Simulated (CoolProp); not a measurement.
A single-stage vapour-compression cycle with the fluid: evaporating at 315.15 K (dew point), condensing at 360.15 K (bubble point), superheat 2 K, subcooling 5 K, compressor efficiency 0.9, no pressure losses. The same conditions are run with several fluids, on thermodynamics alone (safety and materials aside).

The numbers come from the reference Helmholtz-energy equation of state of each fluid (R245ca: Zhou 2016; CF3OCH3 (HFE-143m): Akasaka 2012; fluoroethane (R161): Wu 2012; benzene: Thol 2012; cyclopentane: Gedanitz 2015; R236EA: Rui 2013) in CoolProp.

### Question
Rank R245ca, CF3OCH3 (HFE-143m), fluoroethane (R161), benzene, cyclopentane, R236EA by cooling COP, highest first.

### Answer
benzene (5.72), cyclopentane (5.60), R245ca (5.18), R236EA (4.79), fluoroethane (R161) (4.46), CF3OCH3 (HFE-143m) (4.30)

```
fluid                pressure ratio  discharge temperature (K)  refrigerating effect (kJ/kg)  volumetric capacity (kJ/m³)
-------------------  --------------  -------------------------  ----------------------------  ---------------------------
R245ca                         3.68                      360.1                           138                         1390
CF3OCH3 (HFE-143m)             2.79                      365.6                          97.2                         4260
fluoroethane (R161)            2.63                      377.4                           206                         6880
benzene                        4.72                      369.6                           350                          278
cyclopentane                   3.81                      362.6                           317                          689
R236EA                         3.29                      360.1                          94.3                         2180
```

The compression ends wet for: R245ca; R236EA.
